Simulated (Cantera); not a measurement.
**Si(CH3)4 + C2H4 + H2 (silicon carbide growth)**

A closed system holds: 1 mol Si(CH3)4, 0.053 mol C2H4, a varied amount of H2, held at 1.00 Torr.

These are equilibrium values from Cantera (NASA tables, ideal gas, pure condensed phases), not measurements of a reactor. Candidate condensed phases: C, C6H6, C7H8, C8H18, Si, SiC; 87 gas species. Kinetics and transport are ignored.

Stable condensed phases:

```
T in K \ n(H2) in mol
         8.6  12  16  21  28  38  52  70  94 130 170
   2198    A   A   A   B   B   B   B   B   B   B   B
   2173    A   A   A   A   A   B   B   B   B   B   B
   2148    A   A   A   A   A   A   B   B   B   B   B
   2123    A   A   A   A   A   A   A   B   B   B   B
   2098    A   A   A   A   A   A   A   A   A   B   B
   2073    A   A   A   A   A   A   A   A   A   A   B
   2048    A   A   A   A   A   A   A   A   A   A   A
   2023    A   A   A   A   A   A   A   A   A   A   A
   1998    A   A   A   A   A   A   A   A   A   A   A
   1973    A   A   A   A   A   A   A   A   A   A   A
```

A: C + SiC; B: C.
